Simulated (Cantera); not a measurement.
Charge: 1 mol Ti(NMe2)4, 0.19 mol CH4, 94 mol H2, 0.46 mol O2, held at 975 °C and 0.0160 bar.

Equilibrium computed with Cantera from the NASA thermochemical tables; the gas is ideal and each condensed phase is pure. Candidate condensed phases: C, C6H6, C7H8, C8H18, H2O, Ti, TiC, TiN, TiO, TiO2, Ti2O3, Ti3O5, Ti4O7; 139 gas species. The feed counts by its element totals alone. TiN: taken at fixed stoichiometry. Rates play no part.

Base state: H2 0.978, N2 0.0138, CO 0.00846, CH4 0.000170, HCN 1.44e-5 (mole fractions); condensed: C(graphite) + TiN(s).

### Question
What changes in the equilibrium state with this change: Ti(NMe2)4 replaced by Ti?

### Answer
| species | before | after |
|---|---|---|
| H2 | 0.978 | 1.000 |
| CO | 0.00846 | 1.07e-6 |
| CH4 | 0.000170 | 1.07e-7 |
| N2 | 0.0138 | 0 |
| HCN | 1.44e-5 | 0 |
| C(graphite), mol | 7.25 | 0 |
| TiN(s), mol | 1.00 | 0 |
| TiC(s), mol | 0 | 0.190 |
| TiO(s), mol | 0 | 0.591 |
| Ti2O3(s), mol | 0 | 0.110 |
Mutual solubility and eutectic melting of coexisting phases are not modelled. TiC, TiO: taken at fixed stoichiometry. Condensed phases not in the tables: solid solutions among these carbides, nitrides and lower oxides.

### Question
What changes in the equilibrium state with this change: O2 from 0.46 to 0.27 mol?

### Answer
```json
[
 {"species": "H2", "before": "0.978", "after": "0.981"},
 {"species": "N2", "before": "0.0138", "after": "0.0138"},
 {"species": "CO", "before": "0.00846", "after": "0.00498"},
 {"species": "CH4", "before": "0.000170", "after": "0.000171"},
 {"species": "HCN", "before": "1.44e-5", "after": "1.45e-5"},
 {"species": "C(graphite), mol", "before": "7.25", "after": "7.63"},
 {"species": "TiN(s), mol", "before": "1.00", "after": "1.00"}
]
```
